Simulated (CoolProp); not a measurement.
A single-stage vapour-compression cycle with the fluid: evaporating at 237.15 K (dew point), condensing at 297.15 K (bubble point), superheat 10 K, subcooling 0 K, compressor efficiency 0.9, no pressure losses. The same conditions are run with several fluids, on thermodynamics alone (safety and materials aside).

The numbers come from the reference Helmholtz-energy equation of state of each fluid (fluoroethane (R161): Wu 2012; R22: Kamei 1995; R142b: Lemmon 2006; nitrous oxide: Lemmon 2006; R152A: Outcalt 1996; R1234yf: Lemmon 2022) in CoolProp.

```
fluid                cooling COP  pressure ratio  discharge temperature (K)  refrigerating effect (kJ/kg)  volumetric capacity (kJ/m³)
-------------------  -----------  --------------  -------------------------  ----------------------------  ---------------------------
fluoroethane (R161)            …            8.27                      348.4                           308                          808
R22                         2.72            8.05                      352.7                           167                          921
R142b                       2.82            11.1                      327.6                           171                          250
nitrous oxide               2.06            5.12                      371.0                           183                            …
R152A                       2.79            10.0                      343.6                           248                            …
R1234yf                     2.57            8.81                      310.3                           115                          497
```

Q: Some entries are withheld; supply them.

A: 
- fluoroethane (R161), cooling COP: 2.75
- nitrous oxide, volumetric capacity (kJ/m³): 4780
- R152A, volumetric capacity (kJ/m³): 473
